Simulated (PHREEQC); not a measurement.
Make-up at 20 °C: 58 mmol/kgw ZnI2, 170 mmol/kgw NaBr, 0.035 mmol/kgw Na2B4O7 and 2.7 mmol/kgw FeCl2. Closed to the air; pH follows from the charge balance.

The numbers come from PHREEQC with the ion-association model, wateq4f.dat.

No solid was allowed to form.

Q: Predict the pH.

A: pH 6.56.

Q: In which forms is Zn present?

A: Zn+2 98 %, ZnBr+ 1.2 % of the Zn.

Species that the database lacks are ignored.
